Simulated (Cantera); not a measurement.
Cantera with NASA thermochemical tables; ideal gases at 1 bar, condensed phases pure. Values are per mole of reaction as written; species without (g) are pure solids or liquids, kept so even where they would boil at 1 bar.

Q: Between 448 and 1248 K, where is each reaction favourable under standard conditions?
- 2 H2O2(g) + 2 CrN → 2 H2O(g) + NO2(g) + Cr2N

A: 
- 2 H2O2(g) + 2 CrN → 2 H2O(g) + NO2(g) + Cr2N: ΔG° is -130 kJ at 448 K and -234 kJ at 1248 K; it stays negative (K > 1). ΔH° is -74 kJ and ΔS° 128 J/K at 1248 K.
